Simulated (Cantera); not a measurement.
A perfectly stirred reactor is fed with C₂H₄ : O₂ : N₂ = 1 : 5.17 : 16.6 (molar parts), equivalence ratio 0.58, at 3.20 bar; it is adiabatic with a 300 K inlet, and is followed from long to short residence time, starting on the burning branch (τ in s: 0.03, 0.012, 0.0049, 0.002, 0.00081, 0.00033, 0.00013, 5.4e-05, 2.2e-05, 9e-06).

Model: GRI-Mech 3.0 (53 species, 325 reactions), integrated in Cantera. GRI-Mech 3.0 was tuned for natural gas; its chemistry of ethylene as a main component is partial and can be far from experiment.

What does this change do: inlet temperature 300 to 700 K?


```csv
quantity,before,after
"blow-out, bracketed by the residence times tried","burning at 54.0 µs, out at 22.0 µs","burning at 22.0 µs, out at 9.00 µs"
x(C₂H₄) at τ = 30.0 ms,5.99e-6,1.66e-6
x(O₂) at τ = 30.0 ms,0.0951,0.0940
x(HCN) at τ = 30.0 ms,9.70e-9,4.68e-8
x(H₂O₂) at τ = 30.0 ms,1.14e-7,1.68e-7
x(CH₂O) at τ = 30.0 ms,3.96e-7,1.46e-7
x(C₂H₄) at τ = 0.330 ms,0.000101,4.70e-5
x(O₂) at τ = 0.330 ms,0.0982,0.0968
x(HCN) at τ = 0.330 ms,3.66e-8,7.18e-8
x(H₂O₂) at τ = 0.330 ms,6.45e-7,3.42e-7
x(CH₂O) at τ = 0.330 ms,1.27e-5,6.20e-6
```

What does this change do: N2 16.6 to 26 parts?


```
quantity                                                                      before                                 after
------------------------------------------------  ----------------------------------  ------------------------------------
blow-out, bracketed by the residence times tried  burning at 54.0 µs, out at 22.0 µs  burning at 0.810 ms, out at 0.330 ms
x(C₂H₄) at τ = 30.0 ms                                                       5.99e-6                               2.24e-5
x(O₂) at τ = 30.0 ms                                                          0.0951                                0.0678
x(HCN) at τ = 30.0 ms                                                        9.70e-9                               3.74e-9
x(H₂O₂) at τ = 30.0 ms                                                       1.14e-7                               2.39e-7
x(CH₂O) at τ = 30.0 ms                                                       3.96e-7                               1.55e-6
x(C₂H₄) at τ = 0.330 ms                                                     0.000101                                0.0311
x(O₂) at τ = 0.330 ms                                                         0.0982                                 0.161
x(HCN) at τ = 0.330 ms                                                       3.66e-8                                <1e-12
x(H₂O₂) at τ = 0.330 ms                                                      6.45e-7                                <1e-12
x(CH₂O) at τ = 0.330 ms                                                      1.27e-5                                <1e-12
```
